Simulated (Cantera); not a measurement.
Mixture: C2H4 : O2 : N2 = 1 : 1.5 : 9 (molar parts), equivalence ratio 2.0, at 0.987 atm, adiabatic and at constant volume. Ignition delay is the time to a rise of 400 K.

Detailed kinetics in Cantera: GRI-Mech 3.0 (53 species, 325 reactions). GRI-Mech 3.0 was tuned for natural gas; its chemistry of ethylene as a main component is partial and can be far from experiment.

Problem. What does this change do: pressure from 0.987 atm to 15.8 atm?

Solution. 
```json
[
 {"quantity": "delay at 1150 K", "before": "2.50 ms", "after": "3.67 ms"},
 {"quantity": "delay at 1250 K", "before": "0.227 ms", "after": "0.350 ms"},
 {"quantity": "delay at 1350 K", "before": "76.4 µs", "after": "41.1 µs"},
 {"quantity": "delay at 1450 K", "before": "41.6 µs", "after": "7.79 µs"},
 {"quantity": "delay at 1550 K", "before": "27.0 µs", "after": "2.99 µs"},
 {"quantity": "delay at 1650 K", "before": "19.2 µs", "after": "1.70 µs"},
 {"quantity": "apparent activation energy between 1450 and 1650 K", "before": "77 kJ/mol", "after": "150 kJ/mol"}
]
```
The pressure lies above the range GRI-Mech 3.0 was tuned for (to about 10 atm).
